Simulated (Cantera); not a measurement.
Standard-state values (1 bar) from the NASA 1993 polynomials, evaluated with Cantera. Values are per mole of reaction as written; species without (g) are pure solids or liquids, kept so even where they would boil at 1 bar.

Question: Between 300 and 573 K, where is each reaction favourable under standard conditions?
- 2 K + Cl₂(g) = 2 KCl
- Ti + Cl₂(g) = TiCl₂
- 0.6667 Al + Cl₂(g) = 0.6667 AlCl₃

Answer: 
- 2 K + Cl₂(g) = 2 KCl: ΔG° is -817 kJ at 300 K and -764 kJ at 573 K; it stays negative (K > 1). ΔH° is -875 kJ and ΔS° -195 J/K at 573 K.
- Ti + Cl₂(g) = TiCl₂: ΔG° is -466 kJ at 300 K and -421 kJ at 573 K; it stays negative (K > 1). ΔH° is -512 kJ and ΔS° -159 J/K at 573 K.
- 0.6667 Al + Cl₂(g) = 0.6667 AlCl₃: ΔG° is -420 kJ at 300 K and -380 kJ at 573 K; it stays negative (K > 1). ΔH° is -441 kJ and ΔS° -106 J/K at 573 K.
